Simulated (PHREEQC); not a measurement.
Predominance of Cd at 25 °C: total Cd 7e-06 mol/kgw, S(6) 0.0039, in an inert sodium salt; pH is set by adding NaOH or an inert acid, and the ionic strength runs from 0.016 to 0.41 mol/kgw over the map. No CO2 enters from the air. The second axis is log10 of total C(4) in mol/kgw; Cd is present as Cd, under 0.21 atm of O2. Solids allowed: Cd(OH)2, Otavite. Others were left out.  Each point names the form that holds most of the Cd.

The numbers come from PHREEQC with the ion-association model, wateq4f.dat.

```
log total C(4) | pH from 2 to 12 in steps of 0.83
    -1 | a  a  a  a  a  b  b  b  b  b  b  b  c
 -1.42 | a  a  a  a  a  b  b  b  b  b  b  b  c
 -1.83 | a  a  a  a  a  a  b  b  b  b  b  b  c
 -2.25 | a  a  a  a  a  a  b  b  b  b  b  b  c
 -2.67 | a  a  a  a  a  a  b  b  b  b  b  b  c
 -3.08 | a  a  a  a  a  a  a  b  b  b  b  c  c
  -3.5 | a  a  a  a  a  a  a  b  b  b  b  c  c
 -3.92 | a  a  a  a  a  a  a  a  b  b  b  c  c
 -4.33 | a  a  a  a  a  a  a  a  b  b  b  c  c
 -4.75 | a  a  a  a  a  a  a  a  a  b  c  c  c
 -5.17 | a  a  a  a  a  a  a  a  a  a  c  c  c
 -5.58 | a  a  a  a  a  a  a  a  a  a  c  c  c
    -6 | a  a  a  a  a  a  a  a  a  a  c  c  c
```

Key: a = Cd+2, b = Otavite (solid), c = Cd(OH)2 (solid).

Phases and species missing from the database can't appear, and slow reactions may keep a real system off this map.
